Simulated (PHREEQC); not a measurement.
Part of a PHREEQC output (ion-association model, phreeqc.dat) (species under 1e-09 mol/kgw left out):

```
Initial solution 1.

-----------------------------Solution composition------------------------------

	Elements           Molality       Moles

	B                 1.320e-03   1.320e-03
	Cl                9.202e-01   9.202e-01
	Cu(2)             4.600e-01   4.600e-01

----------------------------Description of solution----------------------------

                                       pH  =   3.733      Charge balance
                                       pe  =   4.000
    Specific Conductance (µS/cm,  25°C)  = 49464
                        Density (g/cm³)  =   1.05107
                               Volume (L)  =   1.01034
                        Activity of water  =   0.979
                 Ionic strength (mol/kgw)  =   1.073e+00
                       Mass of water (kg)  =   1.000e+00
                 Total alkalinity (eq/kg)  =  -2.200e-04
                       Temperature (°C)  =  25.00
                  Electrical balance (eq)  =   6.851e-09
 Percent error, 100*(Cat-|An|)/(Cat+|An|)  =   0.00
                               Iterations  =   8
                                  Total H  = 1.110167e+02
                                  Total O  = 5.551021e+01

----------------------------Distribution of species----------------------------

                                               Log       Log       Log    mole V
   Species          Molality    Activity  Molality  Activity     Gamma  cm³/mol

   H+              2.494e-04   1.849e-04    -3.603    -3.733    -0.130      0.00
   H2O             5.551e+01   9.793e-01     1.744    -0.009     0.000     18.07
B             1.320e-03
   H3BO3           1.320e-03   1.690e-03    -2.879    -2.772     0.107     39.23
   H2BO3-          6.551e-09   5.260e-09    -8.184    -8.279    -0.095     (0)
Cl            9.202e-01
   Cl-             7.588e-01   4.592e-01    -0.120    -0.338    -0.218     18.98
   CuCl+           1.311e-01   7.831e-02    -0.882    -1.106    -0.224      2.47
   CuCl2           1.509e-02   1.931e-02    -1.821    -1.714     0.107     31.02
   CuCl3-          5.268e-05   3.147e-05    -4.278    -4.502    -0.224     (0)
   CuCl4-2         4.387e-07   7.242e-08    -6.358    -7.140    -0.782     (0)
Cu(2)         4.600e-01
   Cu+2            3.137e-01   6.336e-02    -0.503    -1.198    -0.695    -25.07
   CuCl+           1.311e-01   7.831e-02    -0.882    -1.106    -0.224      2.47
   CuCl2           1.509e-02   1.931e-02    -1.821    -1.714     0.107     31.02
   CuCl3-          5.268e-05   3.147e-05    -4.278    -4.502    -0.224     (0)
   Cu2(OH)2+2      1.186e-05   4.929e-06    -4.926    -5.307    -0.381     (0)
   CuOH+           5.618e-06   3.356e-06    -5.250    -5.474    -0.224     (0)
   CuCl4-2         4.387e-07   7.242e-08    -6.358    -7.140    -0.782     (0)
   Cu(OH)2         2.901e-08   3.714e-08    -7.537    -7.430     0.107     (0)

------------------------------Saturation indices-------------------------------

  Phase               SI** log IAP   log K(298 K,   1 atm)

  H2(g)           -15.52    -18.62   -3.10  H2
  H2O(g)           -1.51     -0.01    1.50  H2O
  O2(g)           -52.27    -55.17   -2.89  O2

**For a gas, SI = log10(fugacity). Fugacity = pressure * phi / 1 atm.
  For ideal gases, phi = 1.
```

Question: What share of the Cu does its main species hold, and what mean charge does dissolved Cu carry?

Answer: Cu+2 holds 68 % of the Cu; over all its species the charge per Cu is 1.65.

No solid was allowed to form. Ionic strength above about 0.7 mol/kgw puts this run outside the model's range. Rows of some solids may be left out of the saturation table. The pe isn't typed and stays at its default of 4, so the indices of metals, sulfur and redox gases mean little. The printed conductance leaves out ions that have no diffusion coefficient in the database.
